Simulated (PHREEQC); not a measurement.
PHREEQC input (ion-association model, phreeqc.dat):

```
SOLUTION 1
  temp 25
  units mol/kgw
  pH 7 charge
  F 0.00147
  N(-3) 0.00037
END
```

Output (species under 1e-10 mol/kgw left out):

```
Initial solution 1.

-----------------------------Solution composition------------------------------

	Elements           Molality       Moles

	F                 1.470e-03   1.470e-03
	N(-3)             3.700e-04   3.700e-04

----------------------------Description of solution----------------------------

                                       pH  =   3.318      Charge balance
                                       pe  =   4.000
    Specific Conductance (µS/cm,  25°C)  = 242
                        Density (g/cm³)  =   0.99707
                               Volume (L)  =   1.00298
                        Activity of water  =   1.000
                 Ionic strength (mol/kgw)  =   8.660e-04
                       Mass of water (kg)  =   1.000e+00
                 Total alkalinity (eq/kg)  =  -1.100e-03
                       Temperature (°C)  =  25.00
                  Electrical balance (eq)  =   5.035e-15
 Percent error, 100*(Cat-|An|)/(Cat+|An|)  =   0.00
                               Iterations  =   7
                                  Total H  = 1.110150e+02
                                  Total O  = 5.550622e+01

----------------------------Distribution of species----------------------------

                                               Log       Log       Log    mole V
   Species          Molality    Activity  Molality  Activity     Gamma  cm³/mol

   H+              4.960e-04   4.805e-04    -3.305    -3.318    -0.014      0.00
   H2O             5.551e+01   1.000e+00     1.744    -0.000     0.000     18.07
F             1.470e-03
   F-              8.640e-04   8.356e-04    -3.063    -3.078    -0.015     -1.32
   HF              6.020e-04   6.021e-04    -3.220    -3.220     0.000     12.50
   HF2-            1.996e-06   1.931e-06    -5.700    -5.714    -0.014     22.06
N(-3)         3.700e-04
   NH4+            3.700e-04   3.577e-04    -3.432    -3.446    -0.015     17.96
   NH3             4.242e-10   4.243e-10    -9.372    -9.372     0.000     24.42

------------------------------Saturation indices-------------------------------

  Phase               SI** log IAP   log K(298 K,   1 atm)

  H2(g)           -14.69    -17.79   -3.10  H2
  H2O(g)           -1.50     -0.00    1.50  H2O
  NH3(g)          -11.17     -9.37    1.80  NH3
  O2(g)           -53.91    -56.81   -2.89  O2

**For a gas, SI = log10(fugacity). Fugacity = pressure * phi / 1 atm.
  For ideal gases, phi = 1.
```

Precipitation was switched off in this run. Species that the database lacks are ignored. Rows of some solids may be left out of the saturation table. The pe isn't typed and stays at its default of 4, so the indices of metals, sulfur and redox gases mean little.
